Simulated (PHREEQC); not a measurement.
0.097 g of hydrous ferric oxide (600 m²/g; 0.2 weak and 0.005 strong sites per Fe, Dzombak-Morel constants, diffuse double layer) in 1 kg of water with 0.001 mol/kgw of an inert sodium salt and 8.3e-06 mol CdCl2 and 2.4e-06 mol PbCl2, at 25 °C; the pH is set by adding NaOH or the inert anion's acid. O2 is buffered at 0.21 atm. No CO2 enters from the air. Nothing may precipitate in this run.

Base run: PHREEQC, ion-association model, wateq4f.dat. Each further column changes one thing. The table gives Cd sorbed (%).

```tsv
pH	base	no electrostatic term (-no_edl)	background salt from 0.001 to 0.0001 mol/kgw	oxide from 0.097 to 0.48 g/kgw	0.00047 mol/kgw SrCl2 added
3	0.0	0.0	0.0	0.0	0.0
4.5	0.0	0.0	0.0	0.1	0.0
5.5	0.6	3.5	0.6	5.0	0.6
7	40.7	64.6	41.2	96.4	39.1
8.5	99.4	98.8	99.5	100.0	98.9
9.5	100.0	99.5	100.0	100.0	99.8
11	100.0	88.1	100.0	100.0	97.5
```

The oxide is taken as insoluble; below pH 4 it would dissolve. In at least one series the solution becomes supersaturated in solids that the run did not let form, among them Cd(OH)2.
